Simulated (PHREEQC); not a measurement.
Consider water at 40 °C with 5 mmol/kgw FeCl3, 39 mmol/kgw H3AsO4, 1.9 mmol/kgw NaHCO3 and 19 mmol/kgw NaCl. Closed to the air; pH follows from the charge balance.

The numbers come from PHREEQC with the ion-association model, wateq4f.dat.

```yaml
pH: 1.96
ionic_strength: 0.0552 mol/kgw
total_alkalinity: -47.1 meq/kg
```

```
species  molality  activity   log γ
-------  --------  --------  ------
Cl-        0.0327    0.0262  -0.096
H3AsO4     0.0260    0.0263   0.006
Na+        0.0209    0.0170  -0.090
H2AsO4-    0.0130    0.0106  -0.091
H+         0.0129    0.0109  -0.072
Fe+3      0.00198  0.000442  -0.652
CO2       0.00190   0.00192   0.006
```

This is a speciation only: nothing precipitates in the calculation. Examples of supersaturated solids here: Hematite (slow to form), Goethite (slow to form). Others may be too. Complexes and solids missing from the database can't appear. The database's scorodite may be far more soluble than the real mineral, and it has no iron arsenate complexes; the constant wasn't checked at its source. At this temperature some constants are extrapolated from 25 °C, and those without enthalpy data are left unchanged.
